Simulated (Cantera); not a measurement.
Input (Python, Cantera) and output of one run.

```python
import numpy as np
import cantera as ct

gas_names = """
    N2O CrO3 N O
""".split()
cond_names = """
    Cr(cr) Cr(L) Cr2O3(s) Cr2O3(L) CrN(s)
""".split()


def load(file, names, dense=False):
    # The tables refer to 1 bar. Condensed volumes are neglected.
    table = {s.name: s for s in ct.Species.list_from_file(file)}
    out = []
    for n in names:
        d = dict(table[n].input_data)
        d["thermo"] = dict(d["thermo"], **{"reference-pressure": 1e5})
        if dense:
            d["equation-of-state"] = {"model": "constant-volume", "density": "1e6 g/cm^3"}
        out.append(ct.Species.from_dict(d))
    return out


species = {s.name: s for s in load("nasa_gas.yaml", gas_names) + load("nasa_condensed.yaml", cond_names)}
# Each term lists the table entries of one substance; the one whose range holds T is used.
reactions = {
    '3 N2O(g) + Cr = CrO3(g) + 6 N(g)':
        [(-3, ['N2O']), (-1, ['Cr(cr)', 'Cr(L)']), (1, ['CrO3']), (6, ['N'])],
    '8 N(g) + Cr2O3 = 2 CrN + 3 N2O(g)':
        [(-8, ['N']), (-1, ['Cr2O3(s)', 'Cr2O3(L)']), (2, ['CrN(s)']), (3, ['N2O'])],
    'N2O(g) + 2 CrO3(g) = 2 CrN + 7 O(g)':
        [(-1, ['N2O']), (-2, ['CrO3']), (2, ['CrN(s)']), (7, ['O'])],
}


def pick(names, T):
    return next(species[n] for n in names if species[n].thermo.min_temp <= T <= species[n].thermo.max_temp)


results = []
for label, terms in reactions.items():
    print(label)
    print("     T/K   dH/kJ  dS/(J/K)   dG/kJ   log10 K")
    for T in [598, 698, 798, 898, 998, 1098, 1198, 1298, 1398, 1498, 1598]:
        used = [(nu, pick(names, T)) for nu, names in terms]
        dH = sum(nu * s.thermo.h(T) for nu, s in used) / 1e6
        dS = sum(nu * s.thermo.s(T) for nu, s in used) / 1e3
        dG = dH - T * dS / 1e3
        logK = -dG * 1e6 / (ct.gas_constant * T * np.log(10))
        results.append((label, T, dH, dS, dG, logK, [s.name for _, s in used]))
        print(f"{T:8g} {dH:8.1f} {dS:8.1f} {dG:8.1f} {logK:8.2f}")
```

It prints:

```
3 N2O(g) + Cr = CrO3(g) + 6 N(g)
     T/K   dH/kJ  dS/(J/K)   dG/kJ   log10 K
     598   2308.1    525.7   1993.8  -174.15
     698   2310.3    529.1   1941.0  -145.25
     798   2312.0    531.4   1888.0  -123.58
     898   2313.3    532.8   1834.8  -106.72
     998   2314.1    533.7   1781.5   -93.24
    1098   2314.5    534.1   1728.1   -82.21
    1198   2314.5    534.1   1674.7   -73.02
    1298   2314.2    533.9   1621.3   -65.24
    1398   2313.5    533.4   1567.9   -58.58
    1498   2312.5    532.7   1514.6   -52.81
    1598   2311.1    531.7   1461.4   -47.77
8 N(g) + Cr2O3 = 2 CrN + 3 N2O(g)
     T/K   dH/kJ  dS/(J/K)   dG/kJ   log10 K
     598  -2651.5   -608.6  -2287.6   199.81
     698  -2655.3   -614.4  -2226.4   166.61
     798  -2658.5   -618.8  -2164.7   141.69
     898  -2661.3   -622.1  -2102.7   122.31
     998  -2663.6   -624.5  -2040.3   106.79
    1098  -2665.7   -626.5  -1977.8    94.09
    1198  -2667.4   -628.0  -1915.0    83.50
    1298  -2668.9   -629.2  -1852.2    74.53
    1398  -2670.1   -630.1  -1789.2    66.85
    1498  -2671.1   -630.8  -1726.2    60.19
    1598  -2672.0   -631.4  -1663.1    54.36
N2O(g) + 2 CrO3(g) = 2 CrN + 7 O(g)
     T/K   dH/kJ  dS/(J/K)   dG/kJ   log10 K
     598   2035.8    502.6   1735.3  -151.57
     698   2041.0    510.6   1684.6  -126.06
     798   2045.6    516.8   1633.2  -106.90
     898   2049.9    521.9   1581.3   -91.98
     998   2054.0    526.2   1528.9   -80.02
    1098   2057.9    529.9   1476.0   -70.22
    1198   2061.8    533.3   1422.9   -62.04
    1298   2065.6    536.3   1369.4   -55.11
    1398   2069.3    539.1   1315.6   -49.16
    1498   2073.1    541.7   1261.6   -43.99
    1598   2076.9    544.2   1207.3   -39.46
```

Source: NASA polynomial tables (part measured, part estimated), evaluated in Cantera. Condensed species are held in their standard states even where they would react or evaporate.
